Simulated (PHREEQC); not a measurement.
PHREEQC input (ion-association model, phreeqc.dat):

```
SOLUTION_MASTER_SPECIES
  Tma  Tma+  0  Tma  74.145  # tetramethylammonium, taken as a free cation
SOLUTION_SPECIES
  Tma+ = Tma+
    -log_k 0
    -gamma 4.0 0
SOLUTION 1
  temp 70
  units mol/kgw
  pH 7 charge
  Tma 0.0022
  Si 0.0035
  Na 0.007
  P 0.21
  K 0.63
END
```

Output (species under 1e-10 mol/kgw left out):

```
Initial solution 1.

-----------------------------Solution composition------------------------------

	Elements           Molality       Moles

	K                 6.300e-01   6.300e-01
	Na                7.000e-03   7.000e-03
	P                 2.100e-01   2.100e-01
	Si                3.500e-03   3.500e-03
	Tma               2.200e-03   2.200e-03

----------------------------Description of solution----------------------------

                                       pH  =  11.250      Charge balance
                                       pe  =   4.000
    Specific Conductance (µS/cm,  70°C)  = 91546
                        Density (g/cm³)  =   1.01834
                               Volume (L)  =   1.02733
                        Activity of water  =   0.985
                 Ionic strength (mol/kgw)  =   1.163e+00
                       Mass of water (kg)  =   1.000e+00
                 Total alkalinity (eq/kg)  =   4.292e-01
                       Temperature (°C)  =  70.00
                  Electrical balance (eq)  =  -3.144e-15
 Percent error, 100*(Cat-|An|)/(Cat+|An|)  =  -0.00
                               Iterations  =  12
                                  Total H  = 1.111214e+02
                                  Total O  = 5.641232e+01

----------------------------Distribution of species----------------------------

                                               Log       Log       Log    mole V
   Species          Molality    Activity  Molality  Activity     Gamma  cm³/mol

   OH-             5.210e-02   2.829e-02    -1.283    -1.548    -0.265     -1.45
   H2O             5.551e+01   9.847e-01     1.744    -0.007     0.000     18.43
K             6.300e-01
   K+              6.237e-01   3.526e-01    -0.205    -0.453    -0.248     10.78
   KHPO4-          6.285e-03   3.934e-03    -2.202    -2.405    -0.203     39.42
Na            7.000e-03
   Na+             6.912e-03   4.923e-03    -2.160    -2.308    -0.147      0.90
   NaHPO4-         8.777e-05   5.494e-05    -4.057    -4.260    -0.203    167.53
P             2.100e-01
   PO4-3           1.626e-01   1.002e-03    -0.789    -2.999    -2.210    -17.30
   HPO4-2          4.105e-02   5.723e-03    -1.387    -2.242    -0.856      9.86
   KHPO4-          6.285e-03   3.934e-03    -2.202    -2.405    -0.203     39.42
   NaHPO4-         8.777e-05   5.494e-05    -4.057    -4.260    -0.203    167.53
   H2PO4-          6.652e-07   4.164e-07    -6.177    -6.380    -0.203     35.47
Si            3.500e-03
   H3SiO4-         2.450e-03   1.392e-03    -2.611    -2.856    -0.246     29.22
   H2SiO4-2        1.038e-03   1.593e-04    -2.984    -3.798    -0.814     (0)
   H4SiO4          1.232e-05   1.611e-05    -4.909    -4.793     0.116     49.70
Tma           2.200e-03
   Tma+            2.200e-03   1.250e-03    -2.658    -2.903    -0.246     (0)

------------------------------Saturation indices-------------------------------

  Phase               SI** log IAP   log K(343 K,   1 atm)

  Chalcedony       -1.68     -4.78   -3.10  SiO2
  H2(g)           -30.68    -33.82   -3.14  H2
  H2O(g)           -0.52     -0.01    0.51  H2O
  O2(g)            -9.05    -12.14   -3.09  O2
  Quartz           -1.37     -4.78   -3.40  SiO2
  SiO2(a)          -2.39     -4.78   -2.39  SiO2

**For a gas, SI = log10(fugacity). Fugacity = pressure * phi / 1 atm.
  For ideal gases, phi = 1.
```

This is a speciation only: nothing precipitates in the calculation. The ionic strength is past about 0.7 mol/kgw, beyond the range of this activity model, so the values are rough. (CH3)4N+ isn't in the database: it is added as a free cation with an ion size of 4 Å. Constants without temperature data keep their 25 °C values here. Rows of some solids may be left out of the saturation table. The pe isn't typed and stays at its default of 4, so the indices of metals, sulfur and redox gases mean little. Solids whose constants lack an enthalpy keep their 25 °C log K in the table.
